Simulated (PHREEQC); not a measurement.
Predominance of As at 25 °C: total As 2e-05 mol/kgw, Cl 0.0048, in an inert sodium salt; pH is set by adding NaOH or an inert acid, and the ionic strength runs from 0.015 to 0.15 mol/kgw over the map. No CO2 enters from the air. The second axis is pe, inside the stability field of water, with full redox equilibrium. Solids allowed: Arsenolite, As_native. Others were left out.  Each point names the form that holds most of the As.

Equilibrium calculation in PHREEQC: ion-association model, wateq4f.dat.

Task: Which form predominates at each of these points? (1) pH 9, pe 9.5 (Eh 0.56 V); (2) pH 13, pe 2 (Eh 0.12 V); (3) pH 5, pe 12.5 (Eh 0.74 V); (4) pH 4, pe 6.5 (Eh 0.38 V); (5) pH 1, pe 14 (Eh 0.83 V).

Result: (1) HAsO4-2; (2) AsO4-3; (3) H2AsO4-; (4) H2AsO4-; (5) H3AsO4 (aq).

Phases and species missing from the database can't appear, and slow reactions may keep a real system off this map.  Bromine and chlorine redox is not in the database.
